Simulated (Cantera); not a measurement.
Standard-state values (1 bar) from the NASA 1993 polynomials, evaluated with Cantera. Values are per mole of reaction as written; species without (g) are pure solids or liquids, kept so even where they would boil at 1 bar.

Problem. Between 1250 and 1750 K, where is each reaction favourable under standard conditions?
- Sr + H₂O₂(g) → Sr(OH)₂

Solution. 
- Sr + H₂O₂(g) → Sr(OH)₂: ΔG° is -626 kJ at 1250 K and -569 kJ at 1750 K; it stays negative (K > 1). ΔH° is -753 kJ and ΔS° -105 J/K at 1750 K.
